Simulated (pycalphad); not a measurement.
Source of the numbers: pycalphad with the COST 507 light-alloy database (1999); pressure 1 atm. These are 1990s assessments: newer ones move some temperatures and phases.

### Question
How does the equilibrium phase assembly of Al-1.36Si-1.699C (wt.%) change on cooling from 1577 °C to 227 °C?

### Answer
```
T (°C)                  phases above                  phases below
------  ----------------------------  ----------------------------
718.2                 AL4C3 + liquid      AL4C3 + AL8SIC7 + liquid
654.6       AL4C3 + AL8SIC7 + liquid        AL8SIC7 + fcc + liquid
613.0         AL8SIC7 + fcc + liquid                 AL8SIC7 + fcc
569.5                  AL8SIC7 + fcc       AL4SIC4 + AL8SIC7 + fcc
438.8        AL4SIC4 + AL8SIC7 + fcc                 AL4SIC4 + fcc
432.9                  AL4SIC4 + fcc  AL4SIC4 + diamond (Si) + fcc
424.2   AL4SIC4 + diamond (Si) + fcc  AL8SIC7 + diamond (Si) + fcc
```
Changes were sought between steps of 25 K, so a narrower field can be missed. At the top of the range, 1577 °C, the alloy is not yet fully liquid: it holds liquid + AL4C3.

Database names, with the compositions (at.%) that they take in these runs: AL4C3: Al 57 C 43; AL8SIC7: Al 50 C 44 Si 6; AL4SIC4: Al 44 C 44 Si 11.
